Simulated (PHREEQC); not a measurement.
# Brine: an equilibrium model

Dissolve 3.2 mol NaCl, 0.19 mol MgSO4 and 0.45 mol KBr per kg of water at 20 °C. Closed to the air; pH follows from the charge balance.

Computed with PHREEQC (Pitzer model, pitzer.dat).

### Question
Give the saturation index SI = log(IAP/K) of Kainite (KMgClSO4:3H2O), Thenardite (Na2SO4), Leonite (K2Mg(SO4)2:4H2O), Hexahydrite (MgSO4:6H2O), Glaserite (NaK3(SO4)2), before anything precipitates. Which could form?

### Answer
Kainite -3.56; Thenardite -1.34; Leonite -3.27; Hexahydrite -2.13; Glaserite -2.46. All of them are undersaturated.

A positive SI says that a solid can form, not how fast.
